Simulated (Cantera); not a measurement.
An isothermal, constant-pressure homogeneous reactor starts with 57.8 % CH₄, 42.2 % H₂O, at 1550 K and 6.02 atm.

Model: GRI-Mech 3.0 (53 species, 325 reactions), integrated in Cantera. GRI-Mech 3.0 stops at C3 and has no aromatics, soot or wall deposition, so with more carbon than oxygen in the feed, carbon stays in small species such as C2H2 where larger ones or solid carbon would form.

x: mole fraction; the columns are a selection and need not sum to one.

```tsv
t (s)	x CH₄	x H₂O	x H₂O₂	x CH₃	x HO₂	x CH₂CO	x O
2.00e-5	0.578	0.422	<1e-12	0.000114	<1e-12	<1e-12	1.14e-12
8.60e-5	0.577	0.422	<1e-12	0.000146	<1e-12	2.97e-12	1.88e-12
0.000369	0.574	0.422	<1e-12	0.000194	<1e-12	7.60e-10	3.31e-12
0.00159	0.558	0.419	<1e-12	0.000252	<1e-12	___	5.52e-12
0.00682	0.489	0.402	<1e-12	0.000204	<1e-12	___	3.69e-12
0.0293	0.338	0.360	<1e-12	0.000128	<1e-12	___	1.78e-12
0.126	0.205	0.315	<1e-12	8.75e-5	<1e-12	___	1.49e-12
0.541	0.199	0.262	<1e-12	8.24e-5	<1e-12	___	1.36e-12
2.33	0.189	0.172	<1e-12	7.11e-5	<1e-12	___	1.02e-12
10.0	0.151	0.0859	<1e-12	5.19e-5	<1e-12	___	<1e-12
```

Problem. Complete the blanks.

Solution. 
- 0.00159, x CH₂CO: 2.13e-7
- 0.00682, x CH₂CO: 8.32e-6
- 0.0293, x CH₂CO: 2.36e-5
- 0.126, x CH₂CO: 2.80e-5
- 0.541, x CH₂CO: 1.79e-5
- 2.33, x CH₂CO: 6.67e-6
- 10.0, x CH₂CO: 2.15e-6
